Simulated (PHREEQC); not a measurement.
PHREEQC input (ion-association model, wateq4f.dat):

```
SOLUTION 1
  temp 47
  units mol/kgw
  pH 7 charge
  S(6) 0.14
  Cu(2) 0.140083
  Cl 0.000946
  F 0.013
  Na 0.01378
END
```

Output:

```
Initial solution 1.

-----------------------------Solution composition------------------------------

	Elements           Molality       Moles

	Cl                9.460e-04   9.460e-04
	Cu(2)             1.401e-01   1.401e-01
	F                 1.300e-02   1.300e-02
	Na                1.378e-02   1.378e-02
	S(6)              1.400e-01   1.400e-01

----------------------------Description of solution----------------------------

                                       pH  =   4.447      Charge balance
                                       pe  =   4.000
                        Activity of water  =   0.996
                 Ionic strength (mol/kgw)  =   2.855e-01
                       Mass of water (kg)  =   1.000e+00
                 Total alkalinity (eq/kg)  =  -1.493e-13
                       Temperature (°C)  =  47.00
                  Electrical balance (eq)  =   4.111e-12
 Percent error, 100*(Cat-|An|)/(Cat+|An|)  =   0.00
                               Iterations  =  10
                                  Total H  = 1.110138e+02
                                  Total O  = 5.606688e+01

----------------------------Distribution of species----------------------------

                                               Log       Log       Log    mole V
   Species          Molality    Activity  Molality  Activity     Gamma  cm³/mol

   H+              4.598e-05   3.575e-05    -4.337    -4.447    -0.109      0.00
   OH-             1.851e-09   1.237e-09    -8.733    -8.908    -0.175     (0)
   H2O             5.551e+01   9.960e-01     1.744    -0.002     0.000     18.21
Cl            9.460e-04
   Cl-             8.328e-04   5.620e-04    -3.079    -3.250    -0.171     (0)
   CuCl+           1.131e-04   7.719e-05    -3.946    -4.112    -0.166     (0)
   CuCl2           2.722e-08   2.907e-08    -7.565    -7.537     0.029     (0)
   CuCl3-          1.221e-13   8.333e-14   -12.913   -13.079    -0.166     (0)
   CuCl4-2         1.507e-18   3.772e-19   -17.822   -18.423    -0.602     (0)
Cu(2)         1.401e-01
   CuSO4           6.948e-02   7.420e-02    -1.158    -1.130     0.029     (0)
   Cu+2            6.640e-02   1.871e-02    -1.178    -1.728    -0.550     (0)
   CuF+            3.425e-03   2.484e-03    -2.465    -2.605    -0.140     (0)
   Cu2(OH)2+2      3.288e-04   9.095e-05    -3.483    -4.041    -0.558     (0)
   CuCl+           1.131e-04   7.719e-05    -3.946    -4.112    -0.166     (0)
   CuOH+           7.642e-06   5.214e-06    -5.117    -5.283    -0.166     (0)
   Cu(OH)2         2.842e-07   3.035e-07    -6.546    -6.518     0.029     (0)
   CuCl2           2.722e-08   2.907e-08    -7.565    -7.537     0.029     (0)
   CuCl3-          1.221e-13   8.333e-14   -12.913   -13.079    -0.166     (0)
   Cu(OH)3-        7.025e-16   5.095e-16   -15.153   -15.293    -0.140     (0)
   CuCl4-2         1.507e-18   3.772e-19   -17.822   -18.423    -0.602     (0)
   Cu(OH)4-2       1.024e-23   2.832e-24   -22.990   -23.548    -0.558     (0)
F             1.300e-02
   F-              9.048e-03   6.045e-03    -2.043    -2.219    -0.175     (0)
   CuF+            3.425e-03   2.484e-03    -2.465    -2.605    -0.140     (0)
   HF              4.587e-04   4.898e-04    -3.339    -3.310     0.029     (0)
   NaF             2.929e-05   3.128e-05    -4.533    -4.505     0.029     (0)
   HF2-            1.907e-05   1.274e-05    -4.720    -4.895    -0.175     (0)
   H2F2            2.564e-07   2.738e-07    -6.591    -6.563     0.029     (0)
H(0)          1.382e-20
   H2              6.909e-21   7.378e-21   -20.161   -20.132     0.029     (0)
Na            1.378e-02
   Na+             1.254e-02   8.990e-03    -1.902    -2.046    -0.145     (0)
   NaSO4-          1.208e-03   8.649e-04    -2.918    -3.063    -0.145     (0)
   NaF             2.929e-05   3.128e-05    -4.533    -4.505     0.029     (0)
O(0)          0.000e+00
   O2              0.000e+00   0.000e+00   -45.536   -45.507     0.029     (0)
S(6)          1.400e-01
   CuSO4           6.948e-02   7.420e-02    -1.158    -1.130     0.029     (0)
   SO4-2           6.917e-02   1.686e-02    -1.160    -1.773    -0.613     (0)
   NaSO4-          1.208e-03   8.649e-04    -2.918    -3.063    -0.145     (0)
   HSO4-           1.416e-04   9.844e-05    -3.849    -4.007    -0.158     (0)

------------------------------Saturation indices-------------------------------

  Phase               SI** log IAP   log K(320 K,   1 atm)

  Antlerite         2.53     10.82    8.29  Cu3(OH)4SO4
  Atacamite         0.23      6.63    6.40  Cu2(OH)3Cl
  Brochantite       2.65     17.99   15.34  Cu4(OH)6SO4
  Chalcanthite     -0.94     -3.51   -2.57  CuSO4:5H2O
  Cu(OH)2          -0.71      7.16    7.87  Cu(OH)2
  CuF2             -4.87     -6.16   -1.29  CuF2
  CuF2:2H2O        -1.43     -6.17   -4.73  CuF2:2H2O
  CuOCuSO4         -6.08      3.66    9.74  CuO:CuSO4
  CuSO4            -5.60     -3.50    2.10  CuSO4
  H2(g)           -16.89    -20.13   -3.24  H2
  H2O(g)           -0.98     -0.00    0.98  H2O
  Halite           -6.92     -5.30    1.63  NaCl
  Langite           3.19     17.98   14.79  Cu4(OH)6SO4:H2O
  Melanothallite  -11.34     -8.23    3.11  CuCl2
  Mirabilite       -5.73     -5.88   -0.16  Na2SO4:10H2O
  O2(g)           -42.49    -45.51   -3.02  O2
  Tenorite          0.31      7.16    6.85  CuO
  Thenardite       -5.66     -5.87   -0.21  Na2SO4

**For a gas, SI = log10(fugacity). Fugacity = pressure * phi / 1 atm.
  For ideal gases, phi = 1.
```

This is a speciation only: nothing precipitates in the calculation. Examples of supersaturated solids here: Atacamite, Tenorite (slow to form). Others may be too. At this temperature some constants are extrapolated from 25 °C, and those without enthalpy data are left unchanged. Rows of some solids may be left out of the saturation table. The pe isn't typed and stays at its default of 4, so the indices of metals, sulfur and redox gases mean little. Solids whose constants lack an enthalpy keep their 25 °C log K in the table.
